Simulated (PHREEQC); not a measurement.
## Acid mine or pickling water (model solution)

Model water analysis in mg/L, 25 °C, pH 2.33, pe 9.1:

```csv
constituent,mg/L
Na,226
K,0.604
Ca,158
Mg,33.1
Cl,279
S(6) as SO4,1030
Ni,0.142
Zn,16.7
Pb,0.706
P as PO4,4.75
Cu(2),37.7
```

Valence states are taken as typed.

All values are PHREEQC results (ion-association model, wateq4f.dat), not measurements.

Q: Give the saturation index SI = log(IAP/K) of Anglesite (PbSO4), Cotunnite (PbCl2), before anything precipitates. Which could form?

A: Anglesite -0.77; Cotunnite -5.70. All of them are undersaturated. (pH 2.33.)

H3PO4, which wateq4f.dat lacks, is added to it with the constant of phreeqc.dat. The database has no phosphate complexes of Pb, Cu, Zn, Ni.

A positive SI says that a solid can form, not how fast.
